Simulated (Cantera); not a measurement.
A closed system holds: 1 mol CH₃OH, 0.048 mol NH₃, held at 523.15 K and 1 atm.

Cantera equilibrium calculation (NASA polynomials, part measured and part estimated; ideal gas, pure solids and liquids). Candidate condensed phases: C, C₆H₆, C₇H₈, C₈H₁₈, H₂O; 136 gas species. The numbers say what is thermodynamically allowed, not how fast it happens.

Task: What is the equilibrium state?

Result: 
- x(H₂O): 0.514
- x(CH₄): 0.391
- x(CO₂): 0.0603
- x(H₂): 0.0191
- x(N₂): 0.0152
- x(NH₃): 6.14e-5
- x(CO): 2.49e-5
- n(C(graphite)): 0.289 mol
- gas amount: 1.575 mol
